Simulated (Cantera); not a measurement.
Input: 1 mol CS₂, 0.87 mol H₂O, equilibrated at 1425 K and 1 atm.

These are equilibrium values from Cantera (NASA tables, ideal gas, pure condensed phases), not measurements of a reactor. Candidate condensed phases: C, C₆H₆, C₇H₈, C₈H₁₈, H₂O, H₂SO₄, S; 123 gas species. Equilibrium is a limit: real reactors are often held back by kinetics, nucleation or transport.

Base state: CO 0.329, H₂S 0.258, S₂ 0.216, H₂ 0.103, CS₂ 0.0594, COS 0.0269, CO₂ 0.00290, H₂O 0.00207 (mole fractions); condensed: gas only.

Problem. What changes in the equilibrium state with this change: CS₂ replaced by H₂S?

Solution. 
```json
[
 {"species": "H₂O", "before": "0.00207", "after": "0.418"},
 {"species": "H₂S", "before": "0.258", "after": "0.301"},
 {"species": "H₂", "before": "0.103", "after": "0.187"},
 {"species": "CO", "before": "0.329", "after": "0"},
 {"species": "S₂", "before": "0.216", "after": "0.0899"},
 {"species": "CS₂", "before": "0.0594", "after": "0"},
 {"species": "COS", "before": "0.0269", "after": "0"},
 {"species": "CO₂", "before": "0.00290", "after": "0"},
 {"species": "CS", "before": "1.51e-5", "after": "0"},
 {"species": "SO₂", "before": "2.20e-7", "after": "0.00177"},
 {"species": "SO", "before": "1.64e-6", "after": "0.000118"},
 {"species": "S₂O", "before": "7.58e-6", "after": "0.000352"}
]
```

Problem. What changes in the equilibrium state with this change: CS₂ replaced by SF₆?

Solution. 
```
species  before    after
-------  ------  -------
HF            0    0.625
SF₆           0    0.194
SO₂F₂         0    0.148
CO        0.329        0
H₂S       0.258    <1e-9
S₂        0.216    <1e-9
H₂        0.103    <1e-9
CS₂      0.0594        0
COS      0.0269        0
SF₄           0   0.0137
F             0  0.00947
O₂        <1e-9  0.00629
```
The tables' values for SOF₂, SF₅, SF₃ are old estimates; treat these amounts as uncertain.

Problem. What changes in the equilibrium state with this change: H₂O from 0.87 to 5 mol?

Solution. 
```json
[
 {"species": "H₂O", "before": "0.00207", "after": "0.501"},
 {"species": "H₂S", "before": "0.258", "after": "0.157"},
 {"species": "H₂", "before": "0.103", "after": "0.111"},
 {"species": "CO", "before": "0.329", "after": "0.0507"},
 {"species": "S₂", "before": "0.216", "after": "0.0698"},
 {"species": "CS₂", "before": "0.0594", "after": "1.30e-5"},
 {"species": "CO₂", "before": "0.00290", "after": "0.101"},
 {"species": "COS", "before": "0.0269", "after": "0.00235"},
 {"species": "SO₂", "before": "2.20e-7", "after": "0.00640"},
 {"species": "CS", "before": "1.51e-5", "after": "5.83e-9"}
]
```
